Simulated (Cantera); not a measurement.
Mixture: 6.23 % CH3OH, 15.3 % O2, 70.4 % N2, 8.09 % H2O, at 10.0 bar, adiabatic and at constant volume. Ignition delay is the time to a rise of 400 K.

Cantera simulation using GRI-Mech 3.0 (53 species, 325 reactions); the numbers are that mechanism's predictions, not measurements. GRI-Mech 3.0 was tuned for natural gas; its chemistry of methanol as a main component is partial and can be far from experiment.

### Question
At T0 = 1725 K, what is the delay, and which 6 reactions control it most (d ln τ / d ln k, from doubling and halving each rate constant)?

### Answer
The delay is 4.41 µs.
```tsv
reaction	d ln τ / d ln k	faster rate
H + O2 <=> O + OH	-0.23	shortens it
2 OH (+M) <=> H2O2 (+M)	-0.22	shortens it
CH3OH + OH <=> CH3O + H2O	-0.15	shortens it
CH3 + OH (+M) <=> CH3OH (+M)	-0.13	shortens it
CH2(S) + H2O (+M) <=> CH3OH (+M)	-0.13	shortens it
CH2O + HO2 <=> H2O2 + HCO	-0.12	shortens it
```
